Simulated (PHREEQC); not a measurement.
PHREEQC input (ion-association model, wateq4f.dat):

```
SOLUTION_MASTER_SPECIES
  Tma  Tma+  0  Tma  74.145  # tetramethylammonium, taken as a free cation
SOLUTION_SPECIES
  Tma+ = Tma+
    -log_k 0
    -gamma 4.0 0
SOLUTION 1
  temp 25
  units mol/kgw
  pH 7 charge
  F 0.0885
  Tma 0.0075
  Si 6.4e-07
END
```

Output:

```
Initial solution 1.

-----------------------------Solution composition------------------------------

	Elements           Molality       Moles

	F                 8.850e-02   8.850e-02
	Si                6.400e-07   6.400e-07
	Tma               7.500e-03   7.500e-03

----------------------------Description of solution----------------------------

                                       pH  =   2.369      Charge balance
                                       pe  =   4.000
                        Activity of water  =   0.998
                 Ionic strength (mol/kgw)  =   1.222e-02
                       Mass of water (kg)  =   1.000e+00
                 Total alkalinity (eq/kg)  =  -8.100e-02
                       Temperature (°C)  =  25.00
                  Electrical balance (eq)  =  -5.510e-15
 Percent error, 100*(Cat-|An|)/(Cat+|An|)  =  -0.00
                               Iterations  =  16
                                  Total H  = 1.110934e+02
                                  Total O  = 5.550622e+01

----------------------------Distribution of species----------------------------

                                               Log       Log       Log    mole V
   Species          Molality    Activity  Molality  Activity     Gamma  cm³/mol

   H+              4.715e-03   4.275e-03    -2.327    -2.369    -0.042      0.00
   OH-             2.623e-12   2.338e-12   -11.581   -11.631    -0.050     (0)
   H2O             5.551e+01   9.985e-01     1.744    -0.001     0.000     18.07
F             8.850e-02
   HF              5.706e-02   5.722e-02    -1.244    -1.242     0.001     (0)
   F-              1.001e-02   8.925e-03    -1.999    -2.049    -0.050     (0)
   H2F2            8.510e-03   8.534e-03    -2.070    -2.069     0.001     (0)
   HF2-            2.199e-03   1.960e-03    -2.658    -2.708    -0.050     (0)
   SiF6-2          6.400e-07   4.124e-07    -6.194    -6.385    -0.191     (0)
H(0)          2.581e-16
   H2              1.290e-16   1.294e-16   -15.889   -15.888     0.001     (0)
O(0)          0.000e+00
   O2              0.000e+00   0.000e+00   -60.606   -60.605     0.001     (0)
Si            6.400e-07
   SiF6-2          6.400e-07   4.124e-07    -6.194    -6.385    -0.191     (0)
   H4SiO4          1.599e-15   1.604e-15   -14.796   -14.795     0.001     (0)
   H3SiO4-         6.195e-23   5.532e-23   -22.208   -22.257    -0.049     (0)
   H2SiO4-2        1.359e-33   8.801e-34   -32.867   -33.055    -0.189     (0)
Tma           7.500e-03
   Tma+            7.500e-03   6.696e-03    -2.125    -2.174    -0.049     (0)

------------------------------Saturation indices-------------------------------

  Phase               SI** log IAP   log K(298 K,   1 atm)

  Chalcedony      -11.24    -14.79   -3.55  SiO2
  Cristobalite    -11.21    -14.79   -3.59  SiO2
  H2(g)           -12.74    -15.89   -3.15  H2
  H2O(g)           -1.51     -0.00    1.51  H2O
  O2(g)           -57.71    -60.61   -2.89  O2
  Quartz          -10.81    -14.79   -3.98  SiO2
  Silicagel       -11.78    -14.79   -3.02  SiO2
  SiO2(a)         -12.08    -14.79   -2.71  SiO2

**For a gas, SI = log10(fugacity). Fugacity = pressure * phi / 1 atm.
  For ideal gases, phi = 1.
```

Precipitation was switched off in this run. (CH3)4N+ isn't in the database: it is added as a free cation with an ion size of 4 Å. wateq4f.dat counts part of the HF as a dimer, H2F2, which phreeqc.dat doesn't know; its constant is uncertain. SiF6-2 is the database's only silicon fluoride. Rows of some solids may be left out of the saturation table. The pe isn't typed and stays at its default of 4, so the indices of metals, sulfur and redox gases mean little.
